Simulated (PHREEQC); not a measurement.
Part of a PHREEQC output (ion-association model, wateq4f.dat) (species under 1e-09 mol/kgw left out):

```
Initial solution 1.

-----------------------------Solution composition------------------------------

	Elements           Molality       Moles

	F                 3.800e-04   3.800e-04
	K                 5.800e-05   5.800e-05
	N(-3)             8.600e-05   8.600e-05
	Si                4.300e-05   4.300e-05

----------------------------Description of solution----------------------------

                                       pH  =   3.977      Charge balance
                                       pe  =   4.000
                        Activity of water  =   1.000
                 Ionic strength (mol/kgw)  =   2.516e-04
                       Mass of water (kg)  =   1.000e+00
                 Total alkalinity (eq/kg)  =  -2.360e-04
                       Temperature (°C)  =  85.00
                  Electrical balance (eq)  =   1.034e-12
 Percent error, 100*(Cat-|An|)/(Cat+|An|)  =   0.00
                               Iterations  =   8
                                  Total H  = 1.110132e+02
                                  Total O  = 5.550639e+01

----------------------------Distribution of species----------------------------

                                               Log       Log       Log    mole V
   Species          Molality    Activity  Molality  Activity     Gamma  cm³/mol

   H+              1.076e-04   1.055e-04    -3.968    -3.977    -0.009      0.00
   OH-             2.930e-09   2.870e-09    -8.533    -8.542    -0.009     (0)
   H2O             5.551e+01   1.000e+00     1.744    -0.000     0.000     18.60
F             3.800e-04
   F-              2.514e-04   2.463e-04    -3.600    -3.609    -0.009     (0)
   HF              1.283e-04   1.283e-04    -3.892    -3.892     0.000     (0)
   HF2-            1.360e-07   1.333e-07    -6.866    -6.875    -0.009     (0)
   H2F2            3.954e-09   3.954e-09    -8.403    -8.403     0.000     (0)
K             5.800e-05
   K+              5.800e-05   5.681e-05    -4.237    -4.246    -0.009     (0)
N(-3)         8.600e-05
   NH4+            8.598e-05   8.422e-05    -4.066    -4.075    -0.009     (0)
   NH3             1.507e-08   1.507e-08    -7.822    -7.822     0.000     (0)
Si            4.300e-05
   H4SiO4          4.300e-05   4.300e-05    -4.367    -4.367     0.000     (0)

------------------------------Saturation indices-------------------------------

  Phase               SI** log IAP   log K(358 K,   1 atm)

  Chalcedony       -1.40     -4.37   -2.97  SiO2
  Cristobalite     -1.45     -4.37   -2.91  SiO2
  H2(g)           -15.95    -19.32   -3.37  H2
  H2O(g)           -0.22     -0.00    0.22  H2O
  NH3(g)           -8.59     -7.82    0.77  NH3
  O2(g)           -34.51    -37.62   -3.11  O2
  Quartz           -1.12     -4.37   -3.24  SiO2
  Silicagel        -1.89     -4.37   -2.47  SiO2
  SiO2(a)          -2.07     -4.37   -2.30  SiO2

**For a gas, SI = log10(fugacity). Fugacity = pressure * phi / 1 atm.
  For ideal gases, phi = 1.
```

**Question.** What share of the F does its main species hold, and what mean charge does dissolved F carry?

**Answer.** F- holds 66 % of the F; over all its species the charge per F is -0.66.

No solid was allowed to form. Constants without temperature data keep their 25 °C values here. SiF6-2 is the database's only silicon fluoride. Rows of some solids may be left out of the saturation table. The pe isn't typed and stays at its default of 4, so the indices of metals, sulfur and redox gases mean little. Solids whose constants lack an enthalpy keep their 25 °C log K in the table.
